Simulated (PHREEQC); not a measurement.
Synthetic water in mg/L, 25 °C, pH 2.27, pe 11: Na 168; K 71.5; Ca 402; Mg 257; Cl 587; S(6) as SO4 2080; Cu(2) 9.08; Ba 2.75.

Valence states are taken as typed.

All values are PHREEQC results (ion-association model, phreeqc.dat), not measurements.

**Question.** The ionic strength comes out as 0.0702 mol/kgw. What activity coefficients do KSO4-, HSO4-, Mg+2, Ba+2, CuCl+ get?

**Answer.** KSO4- 0.81, HSO4- 0.80, Mg+2 0.44, Ba+2 0.41, CuCl+ 0.79.

This is a speciation only: nothing precipitates in the calculation. Examples of supersaturated solids here: Barite. Others may be too. Species that the database lacks are ignored.
